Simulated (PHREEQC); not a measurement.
PHREEQC input (ion-association model, phreeqc.dat):

```
SOLUTION 1
  temp 25
  units mmol/kgw
  pH 7 charge
END
USE solution 1
INCREMENTAL_REACTIONS true
KINETICS 1
  Quartz
    -formula SiO2
    -m0 0.058
    -parms 0.85 1
  -steps 10000 5800 9300 14700 23300 36900 58000 93000 147000 233000 369000 580000 930000 1.47e+06 2.33e+06 3.69e+06
  -cvode true
EQUILIBRIUM_PHASES 1
  O2(g) -0.68 10
SELECTED_OUTPUT 1
  -reset false
  -pH true
  -pe true
  -ionic_strength true
  -water true
  -kinetic_reactants Quartz
  -totals Si
  -molalities H+ H4SiO4 OH- O2 H3SiO4- H2SiO4-2
  -saturation_indices Quartz
PRINT
  -reset false
END
```

Selected output (columns that matter, 12 of 16 rows; time (s) added in front):

```
time (s)	pH	mu	Si	m_H+	m_H4SiO4	si_Quartz	dk_Quartz
10000	6.9974	1.0064e-07	1.0018e-11	1.0064e-07	1.0003e-11	-7.0194	-1.0018e-11
15800	6.9974	1.0064e-07	1.5828e-11	1.0064e-07	1.5805e-11	-6.8208	-5.8105e-12
39800	6.9974	1.0064e-07	3.9872e-11	1.0064e-07	3.9813e-11	-6.4196	-1.4726e-11
63100	6.9974	1.0064e-07	6.3214e-11	1.0064e-07	6.3121e-11	-6.2194	-2.3342e-11
100000	6.9974	1.0064e-07	1.0018e-10	1.0064e-07	1.0003e-10	-6.0194	-3.6966e-11
251000	6.9974	1.0064e-07	2.5145e-10	1.0064e-07	2.5108e-10	-5.6198	-9.3167e-11
398000	6.9974	1.0064e-07	3.9872e-10	1.0064e-07	3.9813e-10	-5.4196	-1.4726e-10
1e+06	6.9974	1.0064e-07	1.0018e-09	1.0064e-07	1.0003e-09	-5.0194	-3.6966e-10
1.58e+06	6.9974	1.0064e-07	1.5828e-09	1.0064e-07	1.5805e-09	-4.8208	-5.8104e-10
2.51e+06	6.9974	1.0064e-07	2.5145e-09	1.0065e-07	2.5108e-09	-4.6198	-9.3165e-10
6.31e+06	6.9974	1.0065e-07	6.3211e-09	1.0065e-07	6.3119e-09	-4.2194	-2.334e-09
1e+07	6.9973	1.0065e-07	1.0017e-08	1.0065e-07	1.0003e-08	-4.0195	-3.6963e-09
```
